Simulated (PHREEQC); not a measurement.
## Metal-bearing waste water: speciation

A solution holds 0.0011 mol/kgw CuSO4, 0.096 mol/kgw CaCl2 and 3.9e-05 mol/kgw NaF, at 25 °C. Closed to the air; pH follows from the charge balance.

Computed with PHREEQC (ion-association model, wateq4f.dat).

Q: Give the saturation index SI = log(IAP/K) of Atacamite (Cu2(OH)3Cl), Tenorite (CuO), Fluorite (CaF2), Gypsum (CaSO4:2H2O), Cu(OH)2 (Cu(OH)2), Antlerite (Cu3(OH)4SO4), Brochantite (Cu4(OH)6SO4), before anything precipitates. Which could form?

A: Atacamite +1.11; Tenorite -0.21; Fluorite -0.30; Gypsum -0.90; Cu(OH)2 -1.23; Antlerite -0.96; Brochantite -0.60. Supersaturated: Atacamite. (pH 5.49.)
